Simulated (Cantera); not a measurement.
Standard-state values (1 bar) from the NASA 1993 polynomials, evaluated with Cantera. Values are per mole of reaction as written; species without (g) are pure solids or liquids, kept so even where they would boil at 1 bar.

5 O2(g) + 4 CrN → 4 NO(g) + 2 Cr2O3

```json
[
 {"T (K)": "1150", "ΔH° (kJ)": "-1433.1", "ΔS° (J/K)": "-167.6", "ΔG° (kJ)": "-1240.4", "log10 K": "56.34"},
 {"T (K)": "1200", "ΔH° (kJ)": "-1433.0", "ΔS° (J/K)": "-167.5", "ΔG° (kJ)": "-1232.0", "log10 K": "53.63"},
 {"T (K)": "1250", "ΔH° (kJ)": "-1432.9", "ΔS° (J/K)": "-167.4", "ΔG° (kJ)": "-1223.7", "log10 K": "51.13"},
 {"T (K)": "1300", "ΔH° (kJ)": "…", "ΔS° (J/K)": "…", "ΔG° (kJ)": "…", "log10 K": "…"},
 {"T (K)": "1350", "ΔH° (kJ)": "-1432.7", "ΔS° (J/K)": "-167.2", "ΔG° (kJ)": "-1207.0", "log10 K": "46.70"},
 {"T (K)": "1400", "ΔH° (kJ)": "-1432.7", "ΔS° (J/K)": "-167.2", "ΔG° (kJ)": "-1198.6", "log10 K": "44.72"},
 {"T (K)": "1450", "ΔH° (kJ)": "-1432.7", "ΔS° (J/K)": "-167.2", "ΔG° (kJ)": "-1190.2", "log10 K": "42.88"},
 {"T (K)": "1500", "ΔH° (kJ)": "…", "ΔS° (J/K)": "…", "ΔG° (kJ)": "…", "log10 K": "…"},
 {"T (K)": "1550", "ΔH° (kJ)": "-1432.7", "ΔS° (J/K)": "-167.2", "ΔG° (kJ)": "-1173.5", "log10 K": "39.55"}
]
```

### Question
What belongs in the gaps?

### Answer

- 1300, ΔH° (kJ): -1432.8
- 1300, ΔS° (J/K): -167.3
- 1300, ΔG° (kJ): -1215.3
- 1300, log10 K: 48.83
- 1500, ΔH° (kJ): -1432.7
- 1500, ΔS° (J/K): -167.2
- 1500, ΔG° (kJ): -1181.9
- 1500, log10 K: 41.16
